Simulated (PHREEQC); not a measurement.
Part of a PHREEQC output (ion-association model, wateq4f.dat) (species under 1e-09 mol/kgw left out):

```
Initial solution 1.

-----------------------------Solution composition------------------------------

	Elements           Molality       Moles

	C(4)              4.800e-04   4.800e-04
	Fe(3)             2.900e-01   2.900e-01
	K                 2.900e-01   2.900e-01
	N(5)              8.700e-01   8.700e-01

----------------------------Description of solution----------------------------

                                       pH  =   2.970      Charge balance
                                       pe  =   4.000
                        Activity of water  =   0.977
                 Ionic strength (mol/kgw)  =   1.608e+00
                       Mass of water (kg)  =   1.000e+00
                 Total alkalinity (eq/kg)  =  -2.900e-01
                       Total CO2 (mol/kg)  =   4.800e-04
                       Temperature (°C)  =  20.00
                  Electrical balance (eq)  =   1.885e-10
 Percent error, 100*(Cat-|An|)/(Cat+|An|)  =   0.00
                               Iterations  =  15
                                  Total H  = 1.113054e+02
                                  Total O  = 5.840864e+01

----------------------------Distribution of species----------------------------

                                               Log       Log       Log    mole V
   Species          Molality    Activity  Molality  Activity     Gamma  cm³/mol

   H+              1.465e-03   1.073e-03    -2.834    -2.970    -0.135      0.00
   H2O             5.551e+01   9.770e-01     1.744    -0.010     0.000     18.05
C(4)          4.800e-04
   CO2             4.796e-04   6.945e-04    -3.319    -3.158     0.161     (0)
   HCO3-           4.140e-07   2.626e-07    -6.383    -6.581    -0.198     (0)
Fe(3)         2.900e-01
   FeOH+2          7.971e-02   1.169e-02    -1.098    -1.932    -0.834     (0)
   Fe+3            4.429e-02   2.682e-03    -1.354    -2.571    -1.218     (0)
   Fe3(OH)4+5      4.116e-02   4.413e-03    -1.385    -2.355    -0.970     (0)
   Fe2(OH)2+4      1.896e-02   4.542e-03    -1.722    -2.343    -0.621     (0)
   Fe(OH)2+        4.586e-03   2.909e-03    -2.339    -2.536    -0.198     (0)
   Fe(OH)3         1.889e-07   2.735e-07    -6.724    -6.563     0.161     (0)
K             2.900e-01
   K+              2.900e-01   1.680e-01    -0.538    -0.775    -0.237     (0)
N(5)          8.700e-01
   NO3-            8.700e-01   4.509e-01    -0.060    -0.346    -0.285     (0)

------------------------------Saturation indices-------------------------------

  Phase               SI** log IAP   log K(293 K,   1 atm)

  CO2(g)           -1.75     -3.16   -1.41  CO2
  Fe(OH)3(a)        1.42      6.31    4.89  Fe(OH)3
  Goethite          7.14      6.32   -0.82  FeOOH
  H2(g)           -13.94    -17.07   -3.13  H2
  H2O(g)           -1.65     -0.01    1.64  H2O
  Hematite         16.27     12.64   -3.62  Fe2O3
  Maghemite         6.26     12.64    6.39  Fe2O3
  O2(g)           -57.05    -59.91   -2.85  O2

**For a gas, SI = log10(fugacity). Fugacity = pressure * phi / 1 atm.
  For ideal gases, phi = 1.
```

Problem. What share of the Fe does its main species hold, and what mean charge does dissolved Fe carry?

Solution. Fe3(OH)4+5 holds 43 % of the Fe; over all its species the charge per Fe is 1.99.

No solid was allowed to form. Examples of supersaturated solids here: Fe(OH)3(a), Hematite (slow to form). Others may be too. The ionic strength is past about 0.7 mol/kgw, beyond the range of this activity model, so the values are rough. Species that the database lacks are ignored. Rows of some solids may be left out of the saturation table. The pe isn't typed and stays at its default of 4, so the indices of metals, sulfur and redox gases mean little.
